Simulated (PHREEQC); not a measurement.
PHREEQC input (ion-association model, phreeqc.dat):

```
SOLUTION 1
  temp 78
  units mol/kgw
  pH 7 charge
  F 0.0917
  N(-3) 0.0077
END
```

Output (species under 1e-12 mol/kgw left out):

```
Initial solution 1.

-----------------------------Solution composition------------------------------

	Elements           Molality       Moles

	F                 9.170e-02   9.170e-02
	N(-3)             7.700e-03   7.700e-03

----------------------------Description of solution----------------------------

                                       pH  =   2.581      Charge balance
                                       pe  =   4.000
    Specific Conductance (µS/cm,  78°C)  = 4578
                        Density (g/cm³)  =   0.97373
                               Volume (L)  =   1.02899
                        Activity of water  =   0.998
                 Ionic strength (mol/kgw)  =   1.061e-02
                       Mass of water (kg)  =   1.000e+00
                 Total alkalinity (eq/kg)  =  -8.400e-02
                       Temperature (°C)  =  78.00
                  Electrical balance (eq)  =  -2.579e-15
 Percent error, 100*(Cat-|An|)/(Cat+|An|)  =  -0.00
                               Iterations  =   9
                                  Total H  = 1.111272e+02
                                  Total O  = 5.550622e+01

----------------------------Distribution of species----------------------------

                                               Log       Log       Log    mole V
   Species          Molality    Activity  Molality  Activity     Gamma  cm³/mol

   H+              2.910e-03   2.626e-03    -2.536    -2.581    -0.045      0.00
   OH-             1.010e-10   8.957e-11    -9.996   -10.048    -0.052     -4.44
   H2O             5.551e+01   9.983e-01     1.744    -0.001     0.000     18.52
F             9.170e-02
   HF              7.841e-02   7.860e-02    -1.106    -1.105     0.001     13.87
   F-              7.930e-03   7.032e-03    -2.101    -2.153    -0.052     -2.47
   HF2-            2.680e-03   2.382e-03    -2.572    -2.623    -0.051     22.43
N(-3)         7.700e-03
   NH4+            7.700e-03   6.802e-03    -2.114    -2.167    -0.054     18.03
   NH3             3.456e-08   3.465e-08    -7.461    -7.460     0.001     24.42

------------------------------Saturation indices-------------------------------

  Phase               SI** log IAP   log K(351 K,   1 atm)

  H2(g)           -13.38    -16.51   -3.13  H2
  H2O(g)           -0.37     -0.00    0.37  H2O
  NH3(g)           -8.35     -7.46    0.89  NH3
  O2(g)           -41.74    -44.85   -3.10  O2

**For a gas, SI = log10(fugacity). Fugacity = pressure * phi / 1 atm.
  For ideal gases, phi = 1.
```

No solid was allowed to form. Constants without temperature data keep their 25 °C values here. Rows of some solids may be left out of the saturation table. The pe isn't typed and stays at its default of 4, so the indices of metals, sulfur and redox gases mean little. The printed conductance leaves out ions that have no diffusion coefficient in the database. Solids whose constants lack an enthalpy keep their 25 °C log K in the table.
